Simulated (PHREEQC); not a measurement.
Part of a PHREEQC output (ion-association model, phreeqc.dat) (species under 1e-09 mol/kgw left out):

```
Initial solution 1.

-----------------------------Solution composition------------------------------

	Elements           Molality       Moles

	B                 1.400e-04   1.400e-04
	Cl                6.600e-03   6.600e-03
	F                 3.408e-01   3.408e-01
	N(-3)             1.700e-01   1.700e-01
	Si                4.800e-05   4.800e-05

----------------------------Description of solution----------------------------

                                       pH  =   3.513      Charge balance
                                       pe  =   4.000
    Specific Conductance (µS/cm,  90°C)  = 42350
                        Density (g/cm³)  =   0.96945
                               Volume (L)  =   1.04179
                        Activity of water  =   0.992
                 Ionic strength (mol/kgw)  =   1.704e-01
                       Mass of water (kg)  =   1.000e+00
                 Total alkalinity (eq/kg)  =  -1.774e-01
                       Temperature (°C)  =  90.00
                  Electrical balance (eq)  =  -4.604e-17
 Percent error, 100*(Cat-|An|)/(Cat+|An|)  =  -0.00
                               Iterations  =  17
                                  Total H  = 1.118693e+02
                                  Total O  = 5.550622e+01

----------------------------Distribution of species----------------------------

                                               Log       Log       Log    mole V
   Species          Molality    Activity  Molality  Activity     Gamma  cm³/mol

   H+              3.925e-04   3.070e-04    -3.406    -3.513    -0.107      0.00
   OH-             1.847e-09   1.272e-09    -8.733    -8.895    -0.162     -4.34
   H2O             5.551e+01   9.921e-01     1.744    -0.003     0.000     18.66
B             1.400e-04
   BF4-            1.383e-04   9.992e-05    -3.859    -4.000    -0.141     (0)
   BF3OH-          1.566e-06   1.132e-06    -5.805    -5.946    -0.141     (0)
   BF2(OH)2-       1.632e-07   1.179e-07    -6.787    -6.928    -0.141     (0)
Cl            6.600e-03
   Cl-             6.600e-03   4.597e-03    -2.180    -2.338    -0.157     17.48
F             3.408e-01
   HF              1.219e-01   1.268e-01    -0.914    -0.897     0.017     14.03
   F-              1.090e-01   7.510e-02    -0.962    -1.124    -0.162     -2.61
   HF2-            5.451e-02   3.939e-02    -1.264    -1.405    -0.141     22.63
   BF4-            1.383e-04   9.992e-05    -3.859    -4.000    -0.141     (0)
   SiF6-2          4.800e-05   1.299e-05    -4.319    -4.886    -0.568     43.87
   BF3OH-          1.566e-06   1.132e-06    -5.805    -5.946    -0.141     (0)
   BF2(OH)2-       1.632e-07   1.179e-07    -6.787    -6.928    -0.141     (0)
N(-3)         1.700e-01
   NH4+            1.700e-01   1.126e-01    -0.770    -0.948    -0.179     18.07
   NH3             8.432e-06   8.770e-06    -5.074    -5.057     0.017     23.97
Si            4.800e-05
   SiF6-2          4.800e-05   1.299e-05    -4.319    -4.886    -0.568     43.87

------------------------------Saturation indices-------------------------------

  Phase               SI** log IAP   log K(363 K,   1 atm)

  Chalcedony       -9.21    -12.14   -2.93  SiO2
  H2(g)           -15.29    -18.41   -3.12  H2
  H2O(g)           -0.17     -0.00    0.16  H2O
  NH3(g)           -5.78     -5.06    0.73  NH3
  O2(g)           -35.24    -38.35   -3.11  O2
  Quartz           -8.95    -12.14   -3.19  SiO2
  SiO2(a)          -9.87    -12.14   -2.27  SiO2

**For a gas, SI = log10(fugacity). Fugacity = pressure * phi / 1 atm.
  For ideal gases, phi = 1.
```

What share of the F does its main species hold, and what mean charge does dissolved F carry?

HF holds 36 % of the F; over all its species the charge per F is -0.48.

No solid was allowed to form. Species that the database lacks are ignored. Away from 25 °C the constants follow the database's enthalpies or fits; those with neither stay at their 25 °C values. SiF6-2 is the database's only silicon fluoride. Real BF4- forms and hydrolyses slowly; the run takes it at equilibrium. Rows of some solids may be left out of the saturation table. The pe isn't typed and stays at its default of 4, so the indices of metals, sulfur and redox gases mean little. The printed conductance leaves out ions that have no diffusion coefficient in the database. Solids whose constants lack an enthalpy keep their 25 °C log K in the table.
